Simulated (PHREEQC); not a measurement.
**City or well water (model solution)**

Synthetic water in mmol/kgw, 55 °C, pH 6.48, pe 10.5:

```tsv
constituent	mmol/kgw
Na	0.158
K	0.0105
Ca	0.774
Mg	0.0177
Cl	0.214
S(6)	0.224
Alkalinity (meq/kgw)	1.02
Ba	0.02
```

Valence states are taken as typed.

Equilibrium calculation in PHREEQC: ion-association model, wateq4f.dat.

- ionic strength = 0.00265 mol/kgw
- charge-balance error = 3.3 %

| species | molality | activity | log γ |
|---|---|---|---|
| HCO3- | 0.00101 | 0.000951 | -0.025 |
| Ca+2 | 0.000740 | 0.000585 | -0.102 |
| CO2 | 0.000608 | 0.000609 | 0.000 |
| Cl- | 0.000214 | 0.000201 | -0.026 |
| SO4-2 | 0.000198 | 0.000157 | -0.102 |
| Na+ | 0.000158 | 0.000149 | -0.026 |
| CaSO4 | 2.36e-5 | 2.36e-5 | 0.000 |
| Ba+2 | 1.85e-5 | 1.46e-5 | -0.102 |
| Mg+2 | 1.65e-5 | 1.31e-5 | -0.101 |
| K+ | 1.05e-5 | 9.87e-6 | -0.026 |

Precipitation was switched off in this run. The solution is supersaturated, for example in Barite, so a real one may precipitate; this is no full list. Away from 25 °C the constants follow the database's enthalpies or fits; those with neither stay at their 25 °C values.
